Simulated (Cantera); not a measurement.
An isothermal, constant-pressure homogeneous reactor starts with 1.33 % C2H6, 3.61 % O2, 95.1 % N2, at 1348 K and 1.01 bar.

Cantera simulation using GRI-Mech 3.0 (53 species, 325 reactions); the numbers are that mechanism's predictions, not measurements. The temperature is held fixed by assumption; the heat of reaction is taken as removed at once.

One state of this run: x C2H6 = <1e-12; x O2 = 2.79e-11; x CH3 = <1e-12; x HCN = 6.00e-8; x NO = 1.75e-6; x C2H4 = <1e-12. x: mole fraction; the columns are a selection and need not sum to one.

**Question.** Which value of t (s) does it belong to?
A. 1.50
B. 0.000600
C. 10.6
D. 200

**Answer.** A, 1.50
